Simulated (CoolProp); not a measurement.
A simple Rankine cycle with R1234ze(Z): condensing at 301.15 K, boiler at 2.18 MPa, turbine inlet 398.8 K, turbine efficiency 0.9, pump efficiency 0.8, no recuperator. Each further row changes one setting.

The numbers come from the reference Helmholtz-energy equation of state, Akasaka 2019 in CoolProp.

```tsv
case	thermal efficiency (%)	net work (kJ/kg)	heat in (kJ/kg)	turbine exit temperature (K)	volume ratio over the turbine
as stated	16.5	42.1	255	310.8	13.2
turbine inlet 418.8 K	[?]	48.1	285	[?]	12.0
condensing temperature 293.15 K	[?]	47.2	[?]	303.4	17.2
boiler pressure 1.53 MPa	15.0	40.9	[?]	331.9	8.06
turbine efficiency 0.8	14.6	37.2	255	316.2	13.5
```

Fill in the missing entries.


- turbine inlet 418.8 K, thermal efficiency (%): 16.9
- turbine inlet 418.8 K, turbine exit temperature (K): 336.9
- condensing temperature 293.15 K, thermal efficiency (%): 17.8
- condensing temperature 293.15 K, heat in (kJ/kg): 265
- boiler pressure 1.53 MPa, heat in (kJ/kg): 273
